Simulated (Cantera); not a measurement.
**Adiabatic ignition**

An adiabatic, constant-volume homogeneous reactor starts with 7.75 % C₂H₄, 19.4 % O₂, 72.9 % N₂, equivalence ratio 1.2, at 1300 K and 100000 Pa.

Detailed kinetics in Cantera: GRI-Mech 3.0 (53 species, 325 reactions). GRI-Mech 3.0 was tuned for natural gas; its chemistry of ethylene as a main component is partial and can be far from experiment.

```
t (s)     T (K)  P (bar)  x C₂H₄    x O₂    x NO₂     x CH₃   x C₂H₂
--------  -----  -------  ------  ------  -------  --------  -------
7.00e-6    1300     1.00  0.0775   0.194   <1e-12  1.64e-10  9.65e-8
2.82e-5    1300    1.000  0.0775   0.194   <1e-12   1.29e-8  3.91e-7
0.000114   2816     2.39  <1e-12  0.0189  7.20e-8    <1e-12   <1e-12
0.000460   3000     2.51  <1e-12  0.0130  2.15e-6    <1e-12   <1e-12
0.00185    2997     2.51  <1e-12  0.0126  2.41e-6    <1e-12   <1e-12
0.00748    2997     2.51  <1e-12  0.0126  2.41e-6    <1e-12   <1e-12
0.0302     2997     2.51  <1e-12  0.0126  2.41e-6    <1e-12   <1e-12
0.122      2997     2.51  <1e-12  0.0126  2.41e-6    <1e-12   <1e-12
0.491      2997     2.51  <1e-12  0.0126  2.41e-6    <1e-12   <1e-12
1.98       2997     2.51  <1e-12  0.0126  2.41e-6    <1e-12   <1e-12
8.00       2997     2.51  <1e-12  0.0126  2.41e-6    <1e-12   <1e-12
```
x: mole fraction; the columns are a selection and need not sum to one.

| Property | Result |
|---|---|
| time of steepest temperature rise | 0.103 ms |
| temperature at 8.00 s | 2997 K |
| equilibrium temperature | 2997 K |
| x(C₂H₄) at 8.00 s | <1e-12 (gas-phase equilibrium <1e-12) |
| x(O₂) at 8.00 s | 0.0126 (gas-phase equilibrium 0.0126) |
| x(NO₂) at 8.00 s | 2.41e-6 (gas-phase equilibrium 2.41e-6) |
